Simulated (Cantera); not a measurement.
Cantera run:

```python
import numpy as np
import cantera as ct

gas_names = [...]  # 123 gases of nasa_gas.yaml made of C, H, O, Si
cond_names = """
    C(gr) C6H6(L) C7H8(L) C8H18(L),n-octa H2O(s) H2O(L) Si(cr) Si(L) SiC(b) SiO2(Lqz) SiO2(hqz) SiO2(L)
""".split()


# ... load() reads the species with a 1 bar reference pressure and builds the phases ...
atoms = {
    'SiC': {'Si': 1, 'C': 1},
    'O2': {'O': 2},
    'H2': {'H': 2},
}
top_T = {'C(gr)': 4500, 'SiC(b)': 3050}  # K; cautious upper limits of use, not melting points


# ... equilibrate(T, P, feed) seeds the gas with the atoms and calls Mixture.equilibrate('TP', solver="vcs", rtol=1e-11, max_steps=5000) ...
results = []
feed = {'SiC': 1, 'O2': 1.1, 'H2': 79}  # mol
for P in [0.1, 0.6, 3.6, 22, 130, 770, 4600, 28000, 170000, 1000000]:
    for T in [1148, 1248, 1348, 1448, 1548, 1648, 1748, 1848, 1948, 2048]:
        mix = equilibrate(T, P, feed)
        results.append((T, P, feed, dict(zip(mix.species_names, mix.species_moles))))

for T, P, feed, n in results:
    print(f"{T:7g} {P:10.4g}  " + (" + ".join(c for c in cond_names if n.get(c, 0) > 1e-12) or "gas only"))
```

Output:

```
   1148        0.1  SiO2(hqz)
   1248        0.1  SiO2(hqz)
   1348        0.1  SiO2(hqz)
   1448        0.1  gas only
   1548        0.1  gas only
   1648        0.1  gas only
   1748        0.1  gas only
   1848        0.1  gas only
   1948        0.1  gas only
   2048        0.1  gas only
   1148        0.6  SiC(b) + SiO2(hqz)
   1248        0.6  SiO2(hqz)
   1348        0.6  SiO2(hqz)
   1448        0.6  gas only
   1548        0.6  gas only
   1648        0.6  gas only
   1748        0.6  gas only
   1848        0.6  gas only
   1948        0.6  gas only
   2048        0.6  gas only
   1148        3.6  SiC(b) + SiO2(hqz)
   1248        3.6  SiO2(hqz)
   1348        3.6  SiO2(hqz)
   1448        3.6  SiO2(hqz)
   1548        3.6  gas only
   1648        3.6  gas only
   1748        3.6  gas only
   1848        3.6  gas only
   1948        3.6  gas only
   2048        3.6  gas only
   1148         22  SiC(b) + SiO2(hqz)
   1248         22  SiC(b) + SiO2(hqz)
   1348         22  SiO2(hqz)
   1448         22  SiO2(hqz)
   1548         22  SiO2(hqz)
   1648         22  gas only
   1748         22  gas only
   1848         22  gas only
   1948         22  gas only
   2048         22  gas only
   1148        130  SiC(b) + SiO2(hqz)
   1248        130  SiC(b) + SiO2(hqz)
   1348        130  SiC(b) + SiO2(hqz)
   1448        130  SiO2(hqz)
   1548        130  SiO2(hqz)
   1648        130  gas only
   1748        130  gas only
   1848        130  gas only
   1948        130  gas only
   2048        130  gas only
   1148        770  C(gr) + SiO2(hqz)
   1248        770  SiC(b) + SiO2(hqz)
   1348        770  SiC(b) + SiO2(hqz)
   1448        770  SiC(b) + SiO2(hqz)
   1548        770  SiO2(hqz)
   1648        770  SiO2(hqz)
   1748        770  gas only
   1848        770  gas only
   1948        770  gas only
   2048        770  gas only
   1148       4600  C(gr) + SiO2(hqz)
   1248       4600  C(gr) + SiC(b) + SiO2(hqz)
   1348       4600  SiC(b) + SiO2(hqz)
   1448       4600  SiC(b) + SiO2(hqz)
   1548       4600  SiO2(hqz)
   1648       4600  SiO2(hqz)
   1748       4600  SiO2(L)
   1848       4600  gas only
   1948       4600  gas only
   2048       4600  gas only
   1148    2.8e+04  C(gr) + SiO2(hqz)
   1248    2.8e+04  C(gr) + SiO2(hqz)
   1348    2.8e+04  C(gr) + SiC(b) + SiO2(hqz)
   1448    2.8e+04  SiC(b) + SiO2(hqz)
   1548    2.8e+04  SiC(b) + SiO2(hqz)
   1648    2.8e+04  SiC(b) + SiO2(hqz)
   1748    2.8e+04  SiO2(L)
   1848    2.8e+04  SiO2(L)
   1948    2.8e+04  gas only
   2048    2.8e+04  gas only
   1148    1.7e+05  SiO2(hqz)
   1248    1.7e+05  SiO2(hqz)
   1348    1.7e+05  C(gr) + SiO2(hqz)
   1448    1.7e+05  SiC(b) + SiO2(hqz)
   1548    1.7e+05  SiC(b) + SiO2(hqz)
   1648    1.7e+05  SiC(b) + SiO2(hqz)
   1748    1.7e+05  SiC(b) + SiO2(L)
   1848    1.7e+05  SiO2(L)
   1948    1.7e+05  SiO2(L)
   2048    1.7e+05  gas only
   1148      1e+06  SiO2(hqz)
   1248      1e+06  SiO2(hqz)
   1348      1e+06  SiO2(hqz)
   1448      1e+06  SiO2(hqz)
   1548      1e+06  SiO2(hqz)
   1648      1e+06  SiC(b) + SiO2(hqz)
   1748      1e+06  SiC(b) + SiO2(L)
   1848      1e+06  SiC(b) + SiO2(L)
   1948      1e+06  SiO2(L)
   2048      1e+06  SiO2(L)
```

Method: chemical equilibrium by Gibbs-energy minimisation in Cantera with the NASA 1993 tables (ideal gas, pure condensed phases). Mutual solubility and eutectic melting of coexisting phases are not modelled. The tables hold silica as quartz up to 1696 K and as liquid above; real silica turns to tridymite and cristobalite and melts near 1996 K.
